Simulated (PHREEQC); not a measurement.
0.17 mol of Quartz (SiO2) reacts with 1 kg of water at 80 °C by the database's rate law, with 2.3 m² per mol, salt factor 1. O2 is buffered at 0.21 atm. CO2 from the air is kept out. Precipitation was switched off in this run.

All values are PHREEQC results (ion-association model, phreeqc.dat), not measurements.

```tsv
time (s)	pH	dissolved Si (mol/kgw)	SI of Quartz
40000	6.29	9.06e-8	-3.75
63400	6.29	1.44e-7	-3.55
100000	6.29	2.27e-7	-3.35
159000	6.29	3.60e-7	-3.15
252000	6.29	5.71e-7	-2.95
400000	6.29	9.06e-7	-2.75
634000	6.29	1.43e-6	-2.55
1000000	6.29	2.26e-6	-2.35
1590000	6.29	3.59e-6	-2.15
2520000	6.29	5.68e-6	-1.95
4000000	6.29	8.98e-6	-1.75
6340000	6.29	1.42e-5	-1.55
1.00e7	6.28	2.22e-5	-1.36
1.59e7	6.28	3.48e-5	-1.16
2.52e7	6.27	5.40e-5	-0.97
4.00e7	6.26	8.30e-5	-0.78
```

Constants without temperature data keep their 25 °C values here.
